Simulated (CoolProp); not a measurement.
A single-stage vapour-compression cycle with the fluid: evaporating at 228.15 K (dew point), condensing at 277.15 K (bubble point), superheat 10 K, subcooling 2 K, compressor efficiency 0.65, no pressure losses. The same conditions are run with several fluids, on thermodynamics alone (safety and materials aside).

Computed with CoolProp (reference Helmholtz-energy equation of state of each fluid (R152A: Outcalt 1996; R115: Lemmon 2016; R125: Lemmon 2005; R1234ze(E): Thol 2016; vinyl chloride: Thol 2022; R134a: Tillner-Roth 1994)).

```
fluid           cooling COP  pressure ratio  discharge temperature (K)  refrigerating effect (kJ/kg)  volumetric capacity (kJ/m³)
--------------  -----------  --------------  -------------------------  ----------------------------  ---------------------------
R152A                  2.54            8.39                      350.7                           280                          344
R115                   2.36            6.43                        [?]                          88.2                          [?]
R125                   2.36            6.46                      310.3                           [?]                          846
R1234ze(E)              [?]             [?]                      316.6                           [?]                          257
vinyl chloride         2.54            8.71                      382.6                           318                          232
R134a                  2.51            8.63                      329.1                           [?]                          360
```

Problem. Complete the blanks.

Solution. 
- R115, discharge temperature (K): 299.5
- R115, volumetric capacity (kJ/m³): 551
- R125, refrigerating effect (kJ/kg): 114
- R1234ze(E), cooling COP: 2.50
- R1234ze(E), pressure ratio: 8.96
- R1234ze(E), refrigerating effect (kJ/kg): 157
- R134a, refrigerating effect (kJ/kg): 176
